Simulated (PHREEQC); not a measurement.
Na3PO4 is added in steps, without added water, to 1 kg of water holding 0.036 mol HF, 0.018 mol NH4HF2, 0.0016 mol H4SiO4 and 6.9e-05 mol HCl, at 37 °C. Oxygen is held at 0.21 atm. The system is closed to CO2. Solids allowed: Chalcedony, Halite. Others were left out.

Base run: PHREEQC, ion-association model, wateq4f.dat. Each further column changes one thing. The table gives HF (mol/kgw).

```json
[
 {"Na3PO4 added (mol)": "0", "base": "0.0385", "HF from 0.036 to 0.054 mol/kgw": "?", "HCl from 6.9e-05 to 1.38e-05 mol/kgw": "0.0385", "0.00042 mol/kgw H2SO4 added": "0.0391", "no solid may form": "0.0385"},
 {"Na3PO4 added (mol)": "0.0045", "base": "0.0310", "HF from 0.036 to 0.054 mol/kgw": "0.0439", "HCl from 6.9e-05 to 1.38e-05 mol/kgw": "0.0310", "0.00042 mol/kgw H2SO4 added": "0.0316", "no solid may form": "0.0310"},
 {"Na3PO4 added (mol)": "0.009", "base": "0.0236", "HF from 0.036 to 0.054 mol/kgw": "?", "HCl from 6.9e-05 to 1.38e-05 mol/kgw": "0.0235", "0.00042 mol/kgw H2SO4 added": "0.0242", "no solid may form": "0.0236"},
 {"Na3PO4 added (mol)": "0.0135", "base": "0.0163", "HF from 0.036 to 0.054 mol/kgw": "0.0295", "HCl from 6.9e-05 to 1.38e-05 mol/kgw": "0.0162", "0.00042 mol/kgw H2SO4 added": "0.0169", "no solid may form": "0.0163"},
 {"Na3PO4 added (mol)": "0.018", "base": "0.00909", "HF from 0.036 to 0.054 mol/kgw": "0.0224", "HCl from 6.9e-05 to 1.38e-05 mol/kgw": "0.00905", "0.00042 mol/kgw H2SO4 added": "0.00974", "no solid may form": "0.00909"},
 {"Na3PO4 added (mol)": "0.0225", "base": "0.00214", "HF from 0.036 to 0.054 mol/kgw": "0.0154", "HCl from 6.9e-05 to 1.38e-05 mol/kgw": "0.00210", "0.00042 mol/kgw H2SO4 added": "0.00277", "no solid may form": "0.00214"},
 {"Na3PO4 added (mol)": "0.027", "base": "0.000226", "HF from 0.036 to 0.054 mol/kgw": "?", "HCl from 6.9e-05 to 1.38e-05 mol/kgw": "0.000224", "0.00042 mol/kgw H2SO4 added": "0.000251", "no solid may form": "0.000182"},
 {"Na3PO4 added (mol)": "0.0315", "base": "3.73e-5", "HF from 0.036 to 0.054 mol/kgw": "0.00211", "HCl from 6.9e-05 to 1.38e-05 mol/kgw": "3.70e-5", "0.00042 mol/kgw H2SO4 added": "?", "no solid may form": "3.73e-5"},
 {"Na3PO4 added (mol)": "0.036", "base": "1.54e-5", "HF from 0.036 to 0.054 mol/kgw": "0.000231", "HCl from 6.9e-05 to 1.38e-05 mol/kgw": "1.53e-5", "0.00042 mol/kgw H2SO4 added": "1.69e-5", "no solid may form": "1.54e-5"}
]
```

**Question.** Some entries are withheld; supply them.

**Answer.** 
- 0, HF from 0.036 to 0.054 mol/kgw: 0.0512
- 0.009, HF from 0.036 to 0.054 mol/kgw: 0.0367
- 0.027, HF from 0.036 to 0.054 mol/kgw: 0.00863
- 0.0315, 0.00042 mol/kgw H2SO4 added: 4.26e-5

wateq4f.dat counts part of the HF as a dimer, H2F2, which phreeqc.dat doesn't know; its constant is uncertain. H3PO4, which wateq4f.dat lacks, is added to it with the constant of phreeqc.dat. Away from 25 °C the constants follow the database's enthalpies or fits; those with neither stay at their 25 °C values. SiF6-2 is the database's only silicon fluoride. In at least one series the solution becomes supersaturated in solids that the run did not let form, among them Chalcedony. Solids allowed in the column '0.00042 mol/kgw H2SO4 added': Chalcedony, Halite, Mirabilite.
